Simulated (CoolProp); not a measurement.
Values from CoolProp's reference Helmholtz-energy equation of state, Akasaka 2012.

Question: For CF3OCH3 (HFE-143m), give the phase and the Z, cv (kJ/(kg K)), speed of sound (m/s), Joule-Thomson coefficient (K/MPa) at 110.35 °C and 72 bar.

Answer: 
- 110.35 °C and 72 bar: supercritical; Z 0.285, cv 1.10, speed of sound 249, Joule-Thomson coefficient 1.27
